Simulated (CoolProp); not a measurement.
A single-stage vapour-compression cycle with the fluid: evaporating at 252.15 K (dew point), condensing at 284.15 K (bubble point), superheat 0 K, subcooling 5 K, compressor efficiency 0.65, no pressure losses. The same conditions are run with several fluids, on thermodynamics alone (safety and materials aside).

Values from CoolProp's reference Helmholtz-energy equation of state of each fluid (R1234ze(E): Thol 2016; R1233zd(E): Akasaka 2022; 1-butene: Lemmon 2005; C2F6 (R116): Lemmon 2006; CH3F (R41): Lemmon 2006; CF3OCH3 (HFE-143m): Akasaka 2012).

| fluid | cooling COP | pressure ratio | discharge temperature (K) | refrigerating effect (kJ/kg) | volumetric capacity (kJ/m³) |
|---|---|---|---|---|---|
| R1234ze(E) | 4.64 | 3.44 | 297.9 | 162 | 848 |
| R1233zd(E) | 4.76 | 4.36 | 305.2 | 182 | 202 |
| 1-butene | 4.74 | 3.45 | 305.5 | 347 | 526 |
| C2F6 (R116) | 3.41 | 2.41 | 290.6 | 50.3 | 4370 |
| CH3F (R41) | 4.22 | 2.47 | 327.7 | 321 | 7070 |
| CF3OCH3 (HFE-143m) | 4.64 | 3.29 | 300.3 | 175 | 1000 |
